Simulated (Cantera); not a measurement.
An adiabatic, constant-volume homogeneous reactor starts with CH4 : O2 : N2 : H2O = 1 : 3.64 : 13.7 : 2.6 (molar parts), equivalence ratio 0.55, at 1800 K and 5.00 bar. Integrator tolerance rtol = 1e-08.

Model: GRI-Mech 3.0 (53 species, 325 reactions), integrated in Cantera.

Question: What does this change do: 0.95 parts H2 added?

Answer: 
```json
[
 {"quantity": "time of steepest temperature rise", "before": "25.9 µs", "after": "8.10 µs"},
 {"quantity": "temperature at 0.400 s", "before": "2715 K", "after": "2850 K"},
 {"quantity": "equilibrium temperature", "before": "2715 K", "after": "2850 K"},
 {"quantity": "x(CH4) at 0.400 s", "before": "<1e-12 (gas-phase equilibrium <1e-12)", "after": "<1e-12 (gas-phase equilibrium <1e-12)"},
 {"quantity": "x(O2) at 0.400 s", "before": "0.0683 (gas-phase equilibrium 0.0683)", "after": "0.0476 (gas-phase equilibrium 0.0476)"},
 {"quantity": "x(H2O) at 0.400 s", "before": "0.203 (gas-phase equilibrium 0.203)", "after": "0.230 (gas-phase equilibrium 0.230)"},
 {"quantity": "x(CH2O) at 0.400 s", "before": "8.09e-11 (gas-phase equilibrium 8.09e-11)", "after": "3.38e-10 (gas-phase equilibrium 3.38e-10)"},
 {"quantity": "x(NO2) at 0.400 s", "before": "1.91e-5 (gas-phase equilibrium 1.91e-5)", "after": "1.44e-5 (gas-phase equilibrium 1.44e-5)"},
 {"quantity": "x(CO) at 0.400 s", "before": "0.00601 (gas-phase equilibrium 0.00601)", "after": "0.0107 (gas-phase equilibrium 0.0107)"},
 {"quantity": "x(H2O2) at 0.400 s", "before": "1.58e-6 (gas-phase equilibrium 1.58e-6)", "after": "1.93e-6 (gas-phase equilibrium 1.93e-6)"}
]
```
